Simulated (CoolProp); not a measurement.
The fluid at 298.15 K and 0.103 MPa is throttled through a valve to 0.012 MPa with no heat exchange. The same conditions are run with several fluids, on thermodynamics alone (safety and materials aside).

Computed with CoolProp (reference Helmholtz-energy equation of state of each fluid (cis-2-butene: Lemmon 2005; R21: Platzer 1990; R1123: Akasaka 2020; CF4 (R14): Platzer 1990; CH2F2 (R32): Tillner-Roth 1997)). The equations of Platzer and Polt are older, rougher fits.

| fluid | temperature change (K) | final density (kg/m³) |
|---|---|---|
| cis-2-butene | -3.1 | 0.275 |
| R21 | [?] | 0.507 |
| R1123 | [?] | [?] |
| CF4 (R14) | [?] | [?] |
| CH2F2 (R32) | [?] | [?] |

Question: Some entries are withheld; supply them.

Answer: 
- R21, temperature change (K): -3.9
- R1123, temperature change (K): -1.2
- R1123, final density (kg/m³): 0.399
- CF4 (R14), temperature change (K): -0.5
- CF4 (R14), final density (kg/m³): 0.427
- CH2F2 (R32), temperature change (K): -2.4
- CH2F2 (R32), final density (kg/m³): 0.254
